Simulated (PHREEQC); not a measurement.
PHREEQC input (ion-association model, phreeqc.dat):

```
SOLUTION 1
  temp 60
  units mmol/kgw
  pH 7 charge
  Cl 0.6
  Na 0.6
END
USE solution 1
INCREMENTAL_REACTIONS true
KINETICS 1
  Quartz
    -formula SiO2
    -m0 0.12
    -parms 16 1.9
  -steps 5000 2920 4680 7300 11600 18500 29200 46800 73000 116000 185000 292000 468000 730000 1.16e+06 1.85e+06
  -cvode true
EQUILIBRIUM_PHASES 1
  CO2(g) -0.5 10
  O2(g) -0.68 10
SELECTED_OUTPUT 1
  -reset false
  -pH true
  -pe true
  -ionic_strength true
  -water true
  -kinetic_reactants Quartz
  -totals C Cl Na Si C(-4) C(4)
  -molalities H+ Na+ H4SiO4 Cl- CO3-2 OH- O2 HCO3- CO2 (CO2)2
    NaOH NaCO3- NaHCO3 H3SiO4- H2SiO4-2
  -saturation_indices Quartz Chalcedony Halite
PRINT
  -reset false
END
```

Selected output (columns that matter, 11 of 16 rows; time (s) added in front):

```
time (s)	mu	Si	m_H4SiO4	si_Quartz	si_Chalcedony	k_Quartz	dk_Quartz
5000	0.00065317	1.6795e-08	1.6795e-08	-4.2555	-4.5869	0.12	-1.6795e-08
12600	0.00065317	4.2323e-08	4.2322e-08	-3.8541	-4.1856	0.12	-1.5719e-08
19900	0.00065317	6.684e-08	6.6839e-08	-3.6556	-3.9871	0.12	-2.4517e-08
31500	0.00065317	1.0579e-07	1.0579e-07	-3.4562	-3.7877	0.12	-3.8953e-08
79200	0.00065317	2.659e-07	2.659e-07	-3.056	-3.3874	0.12	-9.7998e-08
199000	0.00065317	6.676e-07	6.676e-07	-2.6562	-2.9876	0.12	-2.4471e-07
315000	0.00065317	1.056e-06	1.056e-06	-2.457	-2.7885	0.12	-3.8845e-07
500000	0.00065317	1.6745e-06	1.6745e-06	-2.2568	-2.5882	0.12	-6.1848e-07
1.26e+06	0.00065317	4.2019e-06	4.2019e-06	-1.8572	-2.1887	0.12	-1.5538e-06
3.15e+06	0.00065317	1.0396e-05	1.0395e-05	-1.4638	-1.7953	0.11999	-3.786e-06
5e+06	0.00065317	1.6334e-05	1.6334e-05	-1.2676	-1.599	0.11998	-5.9384e-06
```

Away from 25 °C the constants follow the database's enthalpies or fits; those with neither stay at their 25 °C values.
